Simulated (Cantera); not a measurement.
Ignition delay

Mixture: 8.93 % C2H4, 19.1 % O2, 72.0 % N2, at 750 Torr, adiabatic and at constant volume. Ignition delay is the time to a rise of 400 K.

Detailed kinetics in Cantera: GRI-Mech 3.0 (53 species, 325 reactions). GRI-Mech 3.0 was tuned for natural gas; its chemistry of ethylene as a main component is partial and can be far from experiment.

```tsv
T0 (K)	delay (ms)
1000	270
1050	52.1
1100	8.54
1150	1.85
1200	0.493
1250	0.185
1300	0.0994
1350	0.0645
1400	0.0462
```

```yaml
apparent activation energy between 1300 and 1400 K: 120 kJ/mol
```
